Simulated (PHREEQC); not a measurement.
PHREEQC input (ion-association model, wateq4f.dat):

```
SOLUTION 1
  temp 17
  units mmol/kgw
  pH 7 charge
  Na 2.7
  Cl 1
END
```

Output (species under 1e-12 mol/kgw left out):

```
Initial solution 1.

-----------------------------Solution composition------------------------------

	Elements           Molality       Moles

	Cl                1.000e-03   1.000e-03
	Na                2.700e-03   2.700e-03

----------------------------Description of solution----------------------------

                                       pH  =  11.480      Charge balance
                                       pe  =   4.000
                        Activity of water  =   1.000
                 Ionic strength (mol/kgw)  =   2.700e-03
                       Mass of water (kg)  =   1.000e+00
                 Total alkalinity (eq/kg)  =   1.700e-03
                       Temperature (°C)  =  17.00
                  Electrical balance (eq)  =  -3.101e-17
 Percent error, 100*(Cat-|An|)/(Cat+|An|)  =  -0.00
                               Iterations  =   8
                                  Total H  = 1.110141e+02
                                  Total O  = 5.550792e+01

----------------------------Distribution of species----------------------------

                                               Log       Log       Log    mole V
   Species          Molality    Activity  Molality  Activity     Gamma  cm³/mol

   OH-             1.700e-03   1.606e-03    -2.770    -2.794    -0.025     (0)
   H+              3.492e-12   3.315e-12   -11.457   -11.480    -0.023      0.00
   H2O             5.551e+01   9.999e-01     1.744    -0.000     0.000     18.04
Cl            1.000e-03
   Cl-             1.000e-03   9.448e-04    -3.000    -3.025    -0.025     (0)
Na            2.700e-03
   Na+             2.700e-03   2.553e-03    -2.569    -2.593    -0.024     (0)

------------------------------Saturation indices-------------------------------

  Phase               SI** log IAP   log K(290 K,   1 atm)

  H2(g)           -30.96    -34.07   -3.11  H2
  H2O(g)           -1.72     -0.00    1.72  H2O
  Halite           -7.18     -5.62    1.56  NaCl
  O2(g)           -24.06    -26.89   -2.83  O2

**For a gas, SI = log10(fugacity). Fugacity = pressure * phi / 1 atm.
  For ideal gases, phi = 1.
```

No solid was allowed to form. Rows of some solids may be left out of the saturation table. The pe isn't typed and stays at its default of 4, so the indices of metals, sulfur and redox gases mean little. Solids whose constants lack an enthalpy keep their 25 °C log K in the table.
